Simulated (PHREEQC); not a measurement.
PHREEQC input (ion-association model, phreeqc.dat):

```
SOLUTION 1
  temp 45
  units mol/kgw
  pH 7 charge
  Si 1.1e-06
  C(4) 0.053
  Na 0.106
END
```

Output:

```
Initial solution 1.

-----------------------------Solution composition------------------------------

	Elements           Molality       Moles

	C(4)              5.300e-02   5.300e-02
	Na                1.060e-01   1.060e-01
	Si                1.100e-06   1.100e-06

----------------------------Description of solution----------------------------

                                       pH  =  10.741      Charge balance
                                       pe  =   4.000
    Specific Conductance (µS/cm,  45°C)  = 9511
                        Density (g/cm³)  =   0.99584
                               Volume (L)  =   1.00987
                        Activity of water  =   0.998
                 Ionic strength (mol/kgw)  =   9.771e-02
                       Mass of water (kg)  =   1.000e+00
                 Total alkalinity (eq/kg)  =   1.060e-01
                       Total CO2 (mol/kg)  =   5.300e-02
                       Temperature (°C)  =  45.00
                  Electrical balance (eq)  =   3.466e-12
 Percent error, 100*(Cat-|An|)/(Cat+|An|)  =   0.00
                               Iterations  =   8
                                  Total H  = 1.110183e+02
                                  Total O  = 5.566815e+01

----------------------------Distribution of species----------------------------

                                               Log       Log       Log    mole V
   Species          Molality    Activity  Molality  Activity     Gamma  cm³/mol

   OH-             2.932e-03   2.217e-03    -2.533    -2.654    -0.121     -3.35
   H+              2.211e-11   1.816e-11   -10.655   -10.741    -0.086      0.00
   H2O             5.551e+01   9.977e-01     1.744    -0.001     0.000     18.19
C(4)          5.300e-02
   NaCO3-          2.915e-02   2.260e-02    -1.535    -1.646    -0.111      0.78
   CO3-2           2.092e-02   7.878e-03    -1.679    -2.104    -0.424     -3.80
   HCO3-           2.866e-03   2.245e-03    -2.543    -2.649    -0.106     26.11
   NaHCO3          6.645e-05   6.796e-05    -4.178    -4.168     0.010      1.80
   CO2             7.779e-08   7.956e-08    -7.109    -7.099     0.010     35.41
   (CO2)2          2.047e-16   2.093e-16   -15.689   -15.679     0.010     70.81
H(0)          3.786e-33
   H2              1.893e-33   1.936e-33   -32.723   -32.713     0.010     28.59
Na            1.060e-01
   Na+             7.679e-02   5.985e-02    -1.115    -1.223    -0.108     -0.31
   NaCO3-          2.915e-02   2.260e-02    -1.535    -1.646    -0.111      0.78
   NaHCO3          6.645e-05   6.796e-05    -4.178    -4.168     0.010      1.80
   NaOH            1.297e-14   1.327e-14   -13.887   -13.877     0.010     (0)
O(0)          2.422e-21
   O2              1.211e-21   1.238e-21   -20.917   -20.907     0.010     31.67
Si            1.100e-06
   H3SiO4-         1.024e-06   7.825e-07    -5.990    -6.107    -0.117     28.46
   H4SiO4          5.100e-08   5.216e-08    -7.292    -7.283     0.010     50.76
   H2SiO4-2        2.476e-08   9.323e-09    -7.606    -8.030    -0.424     (0)

------------------------------Saturation indices-------------------------------

  Phase               SI** log IAP   log K(318 K,   1 atm)

  Chalcedony       -3.95     -7.28   -3.33  SiO2
  CO2(g)           -5.43     -7.10   -1.67  CO2
  H2(g)           -29.58    -32.71   -3.13  H2
  H2O(g)           -1.03     -0.00    1.03  H2O
  O2(g)           -17.90    -20.91   -3.01  O2
  Quartz           -3.58     -7.28   -3.70  SiO2
  SiO2(a)          -4.72     -7.28   -2.56  SiO2

**For a gas, SI = log10(fugacity). Fugacity = pressure * phi / 1 atm.
  For ideal gases, phi = 1.
```

Precipitation was switched off in this run. Constants without temperature data keep their 25 °C values here. Rows of some solids may be left out of the saturation table. The pe isn't typed and stays at its default of 4, so the indices of metals, sulfur and redox gases mean little. Solids whose constants lack an enthalpy keep their 25 °C log K in the table.
